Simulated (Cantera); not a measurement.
## SiCl4 + NO + H2 (silicon oxide and oxynitride deposition)

Charge: 1 mol SiCl4, 0.19 mol NO, a varied amount of H2, at 8.00 mbar.

These are equilibrium values from Cantera (NASA tables, ideal gas, pure condensed phases), not measurements of a reactor. Candidate condensed phases: H2O, NH4Cl, Si, SiO2, Si2N2O, Si3N4; 47 gas species. Mutual solubility and eutectic melting of coexisting phases are not modelled. The tables' values for SiCl3 are old estimates. The tables hold silica as quartz up to 1696 K and as liquid above; real silica turns to tridymite and cristobalite and melts near 1996 K. The numbers say what is thermodynamically allowed, not how fast it happens.

Task: Map the stable condensed phases over T = 725, 825, 925, 1025, 1125, 1225, 1325, 1425, 1525, 1625, 1725, 1825 K and n(H2) in mol = 12, 17, 23, 28, 33, 39, 44, 50, 55, 60.

Result: 
```
T in K \ n(H2) in mol
         12 17 23 28 33 39 44 50 55 60
   1825   A  A  A  B  B  B  B  B  B  B
   1725   A  A  A  B  B  B  B  B  B  B
   1625   A  A  A  B  B  B  B  B  B  B
   1525   C  C  C  C  D  D  D  D  D  D
   1425   C  C  C  C  D  D  D  D  D  D
   1325   E  E  E  F  F  F  F  F  D  D
   1225   E  E  F  F  F  F  F  F  F  F
   1125   E  E  E  F  F  F  F  F  F  F
   1025   E  E  E  E  E  E  E  F  F  F
    925   E  E  E  E  E  E  E  E  E  E
    825   E  E  E  E  E  E  E  E  E  E
    725   E  E  E  E  E  E  E  E  E  E
```
A: gas only; B: Si; C: Si2N2O; D: Si + Si2N2O; E: SiO2 + Si2N2O; F: Si + SiO2 + Si2N2O.
